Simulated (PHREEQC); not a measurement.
Dissolve 0.0021 mol HCl, 8.6e-05 mol AlCl3 and 0.00063 mol KCl per kg of water at 20 °C. It is in equilibrium with CO2 at log p = -2 (atm). Otherwise closed; pH follows from the charge balance.

Model: ion-association model, wateq4f.dat, run in PHREEQC.

### Question
Give the saturation index SI = log(IAP/K) of Gibbsite (Al(OH)3), Boehmite (AlOOH), before anything precipitates. Which could form?

### Answer
Gibbsite -4.58; Boehmite -5.12. All of them are undersaturated. (pH 2.70.)
